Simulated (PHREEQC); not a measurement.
PHREEQC input (ion-association model, phreeqc.dat):

```
SOLUTION 1
  temp 48
  units mol/kgw
  pH 7 charge
  Cl 0.14
  Zn 0.061
  S(6) 0.0064
  Na 0.0128
END
```

Output (species under 1e-08 mol/kgw left out):

```
Initial solution 1.

-----------------------------Solution composition------------------------------

	Elements           Molality       Moles

	Cl                1.400e-01   1.400e-01
	Na                1.280e-02   1.280e-02
	S(6)              6.400e-03   6.400e-03
	Zn                6.100e-02   6.100e-02

----------------------------Description of solution----------------------------

                                       pH  =   1.891      Charge balance
                                       pe  =   4.000
    Specific Conductance (µS/cm,  48°C)  = 25028
                        Density (g/cm³)  =   0.99728
                               Volume (L)  =   1.01263
                        Activity of water  =   0.996
                 Ionic strength (mol/kgw)  =   1.808e-01
                       Mass of water (kg)  =   1.000e+00
                 Total alkalinity (eq/kg)  =  -1.800e-02
                       Temperature (°C)  =  48.00
                  Electrical balance (eq)  =   9.464e-13
 Percent error, 100*(Cat-|An|)/(Cat+|An|)  =   0.00
                               Iterations  =   9
                                  Total H  = 1.110304e+02
                                  Total O  = 5.553182e+01

----------------------------Distribution of species----------------------------

                                               Log       Log       Log    mole V
   Species          Molality    Activity  Molality  Activity     Gamma  cm³/mol

   H+              1.616e-02   1.285e-02    -1.791    -1.891    -0.100      0.00
   H2O             5.551e+01   9.963e-01     1.744    -0.002     0.000     18.22
Cl            1.400e-01
   Cl-             1.261e-01   8.999e-02    -0.899    -1.046    -0.147     18.70
   ZnCl+           1.174e-02   8.414e-03    -1.930    -2.075    -0.145      2.49
   ZnCl2           8.287e-04   8.639e-04    -3.082    -3.064     0.018     68.22
   ZnCl3-          1.383e-04   9.916e-05    -3.859    -4.004    -0.145     17.47
   ZnCl4-2         1.798e-05   5.297e-06    -4.745    -5.276    -0.531    149.59
Na            1.280e-02
   Na+             1.275e-02   9.481e-03    -1.894    -2.023    -0.129     -0.10
   NaSO4-          4.622e-05   3.439e-05    -4.335    -4.464    -0.128     16.37
S(6)          6.400e-03
   ZnSO4           2.269e-03   2.366e-03    -2.644    -2.626     0.018     18.95
   SO4-2           2.181e-03   6.320e-04    -2.661    -3.199    -0.538     17.88
   HSO4-           1.835e-03   1.361e-03    -2.736    -2.866    -0.130     41.66
   NaSO4-          4.622e-05   3.439e-05    -4.335    -4.464    -0.128     16.37
   Zn(SO4)2-2      3.414e-05   1.031e-05    -4.467    -4.987    -0.520      3.63
Zn            6.100e-02
   Zn+2            4.597e-02   1.355e-02    -1.338    -1.868    -0.531    -25.69
   ZnCl+           1.174e-02   8.414e-03    -1.930    -2.075    -0.145      2.49
   ZnSO4           2.269e-03   2.366e-03    -2.644    -2.626     0.018     18.95
   ZnCl2           8.287e-04   8.639e-04    -3.082    -3.064     0.018     68.22
   ZnCl3-          1.383e-04   9.916e-05    -3.859    -4.004    -0.145     17.47
   Zn(SO4)2-2      3.414e-05   1.031e-05    -4.467    -4.987    -0.520      3.63
   ZnCl4-2         1.798e-05   5.297e-06    -4.745    -5.276    -0.531    149.59

------------------------------Saturation indices-------------------------------

  Phase               SI** log IAP   log K(321 K,   1 atm)

  H2(g)           -11.89    -15.02   -3.14  H2
  H2O(g)           -0.96     -0.00    0.96  H2O
  Halite           -4.66     -3.07    1.59  NaCl
  O2(g)           -52.42    -55.44   -3.02  O2
  Zn(OH)2(e)       -9.59      1.91   11.50  Zn(OH)2

**For a gas, SI = log10(fugacity). Fugacity = pressure * phi / 1 atm.
  For ideal gases, phi = 1.
```

No solid was allowed to form. Complexes and solids missing from the database can't appear. Away from 25 °C the constants follow the database's enthalpies or fits; those with neither stay at their 25 °C values. Rows of some solids may be left out of the saturation table. The pe isn't typed and stays at its default of 4, so the indices of metals, sulfur and redox gases mean little. The printed conductance leaves out ions that have no diffusion coefficient in the database. Solids whose constants lack an enthalpy keep their 25 °C log K in the table.
